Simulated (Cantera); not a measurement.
Feed: 1 mol Ti, 1.6 mol H2O, 88 mol N2, held at 2073.15 K and 10.0 mbar.

Cantera equilibrium calculation (NASA polynomials, part measured and part estimated; ideal gas, pure solids and liquids). Candidate condensed phases: H2O, Ti, TiN, TiO, TiO2, Ti2O3, Ti3O5, Ti4O7; 27 gas species. Mutual solubility and eutectic melting of coexisting phases are not modelled. The numbers say what is thermodynamically allowed, not how fast it happens.

Base state: N2 0.980, H2 0.0161, H 0.00334, TiO 8.29e-5, H2O 5.46e-5, TiO2 1.65e-5 (mole fractions); condensed: Ti2O3(s) + Ti3O5(l).

Problem. What changes in the equilibrium state with this change: Ti replaced by Ti(NMe2)4?

Solution. 
| species | before | after |
|---|---|---|
| N2 | 0.980 | 0.848 |
| H2 | 0.0161 | 0.121 |
| CO | 0 | 0.0151 |
| TiO | 8.29e-5 | <1e-9 |
| HCN | 0 | 0.00623 |
| HNC | 0 | 0.000402 |
| C2H2 (acetylene) | 0 | 0.000148 |
| H2O | 5.46e-5 | 1.62e-9 |
| TiO2 | 1.65e-5 | <1e-9 |
| Ti2O3(s), mol | 0.201 | 0 |
| Ti3O5(l), mol | 0.196 | 0 |
| C(graphite), mol | 0 | 4.67 |
| TiC(s), mol | 0 | 1.000 |
The feed counts by its element totals alone. TiC: taken at fixed stoichiometry. Further candidate phases: C, C6H6, C7H8, C8H18, TiC.
